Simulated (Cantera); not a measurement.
Charge: 1 mol acetone, 0.4 mol NH3, 16 mol H2, held at 725 °C and 0.0100 bar.

Equilibrium computed with Cantera from the NASA thermochemical tables; the gas is ideal and each condensed phase is pure. Candidate condensed phases: C, C6H6, C7H8, C8H18, H2O; 136 gas species. The feed counts by its element totals alone. Kinetics and transport are ignored.

Base state: H2 0.941, CO 0.0479, N2 0.00963, CH4 0.000863, H2O 0.000184, CO2 1.35e-5 (mole fractions); condensed: C(graphite).

### Question
What changes in the equilibrium state with this change: temperature from 725 °C to 1850 °C?

### Answer
| species | before | after |
|---|---|---|
| H2 | 0.941 | 0.907 |
| CO | 0.0479 | 0.0473 |
| H | 2.10e-8 | 0.0342 |
| HCN | 4.80e-7 | 0.00203 |
| C2H2 (acetylene) | 1.02e-9 | 0.00150 |
| HNC | <1e-9 | 0.000142 |
| CO2 | 1.35e-5 | <1e-9 |
| H2O | 0.000184 | 3.17e-8 |
| CH4 | 0.000863 | 2.57e-6 |
| C(graphite), mol | 1.99 | 1.89 |
